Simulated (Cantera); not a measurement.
Feed: 1 mol HF, 0.11 mol SO₂, 0.91 mol O₂, held at 975 K.

Method: chemical equilibrium by Gibbs-energy minimisation in Cantera with the NASA 1993 tables (ideal gas, pure condensed phases). Candidate condensed phases: H₂O, H₂SO₄, S; 43 gas species. Equilibrium is a limit: real reactors are often held back by kinetics, nucleation or transport.

Q: At 128 Torr, list the 5 most abundant gas species with their mole fractions, and the condensed phases.

A: HF 0.500, O₂ 0.445, SO₂ 0.0327, SO₃ 0.0220, SO₂F₂ 0.000389. Condensed: gas only.
